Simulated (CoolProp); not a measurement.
A single-stage vapour-compression cycle with the fluid: evaporating at 196.15 K (dew point), condensing at 249.15 K (bubble point), superheat 8 K, subcooling 2 K, compressor efficiency 0.85, no pressure losses. The same conditions are run with several fluids, on thermodynamics alone (safety and materials aside).

The numbers come from the reference Helmholtz-energy equation of state of each fluid (ethane: Bücker 2006; C2F6 (R116): Lemmon 2006; R115: Lemmon 2016; CHF3 (R23): Penoncello 2003; C3F8 (R218): Lemmon 2006; carbonyl sulfide: Lemmon 2006) in CoolProp.

```tsv
fluid	cooling COP	pressure ratio	discharge temperature (K)	refrigerating effect (kJ/kg)	volumetric capacity (kJ/m³)
ethane	(withheld)	(withheld)	(withheld)	348	1180
C2F6 (R116)	2.19	8.61	(withheld)	69.1	629
R115	(withheld)	15.0	269.3	96.4	112
CHF3 (R23)	2.35	9.15	321.5	173	1000
C3F8 (R218)	2.35	16.7	255.9	75.3	(withheld)
carbonyl sulfide	2.47	12.3	368.5	(withheld)	232
```

Q: Some entries are withheld; supply them.

A: 
- ethane, cooling COP: 2.40
- ethane, pressure ratio: 6.98
- ethane, discharge temperature (K): 306.5
- C2F6 (R116), discharge temperature (K): 263.2
- R115, cooling COP: 2.49
- C3F8 (R218), volumetric capacity (kJ/m³): 87.9
- carbonyl sulfide, refrigerating effect (kJ/kg): 271
